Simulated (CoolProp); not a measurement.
A single-stage vapour-compression cycle with the fluid: evaporating at 325.15 K (dew point), condensing at 371.15 K (bubble point), superheat 10 K, subcooling 5 K, compressor efficiency 0.65, no pressure losses. The same conditions are run with several fluids, on thermodynamics alone (safety and materials aside).

Model: reference Helmholtz-energy equation of state of each fluid (R1336mzz(E): Akasaka 2023; R236FA: Pan 2012; R114: Platzer 1990; methanol: de Reuck 1993; diethyl ether: Thol 2014), in CoolProp. The equations of Platzer and Polt are older, rougher fits.

Question: Rank R1336mzz(E), R236FA, R114, methanol, diethyl ether by cooling COP, highest first.

Answer: methanol (4.06), diethyl ether (3.83), R114 (3.48), R1336mzz(E) (3.33), R236FA (3.24)

| fluid | pressure ratio | discharge temperature (K) | refrigerating effect (kJ/kg) | volumetric capacity (kJ/m³) |
|---|---|---|---|---|
| R1336mzz(E) | 3.14 | 379.2 | 82.2 | 2530 |
| R236FA | 3.01 | 379.7 | 81.2 | 3190 |
| R114 | 2.89 | 378.4 | 79.6 | 2590 |
| methanol | 5.47 | 486.7 | 1040 | 741 |
| diethyl ether | 3.44 | 379.4 | 257 | 1320 |
